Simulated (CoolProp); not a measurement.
A single-stage vapour-compression cycle with 1-butene: evaporating at 269.15 K (dew point), condensing at 294.15 K (bubble point), superheat 5 K, subcooling 0 K, compressor efficiency 0.6, no pressure losses. Each further row changes one setting.

Computed with CoolProp (reference Helmholtz-energy equation of state, Lemmon 2005). It is a short technical equation, of lower accuracy than the large ones.

| case | cooling COP | pressure ratio | discharge temperature (K) | refrigerating effect (kJ/kg) | volumetric capacity (kJ/m³) |
|---|---|---|---|---|---|
| as stated | (withheld) | 2.37 | 315.1 | 342 | 972 |
| evaporating temperature 274.15 K | (withheld) | 1.97 | 311.5 | 348 | (withheld) |
| condensing temperature 289.15 K | (withheld) | 2.02 | 307.6 | 353 | 1000 |
| subcooling 5 K | 6.10 | 2.37 | 315.1 | 353 | 1000 |
| superheat 15 K | (withheld) | 2.37 | (withheld) | 357 | 974 |
| compressor efficiency 0.5 | (withheld) | 2.37 | 322.0 | 342 | 972 |

Task: Complete the blanks.

Result: 
- as stated, cooling COP: 5.90
- evaporating temperature 274.15 K, cooling COP: 7.64
- evaporating temperature 274.15 K, volumetric capacity (kJ/m³): 1180
- condensing temperature 289.15 K, cooling COP: 7.52
- superheat 15 K, cooling COP: 5.91
- superheat 15 K, discharge temperature (K): 325.5
- compressor efficiency 0.5, cooling COP: 4.92
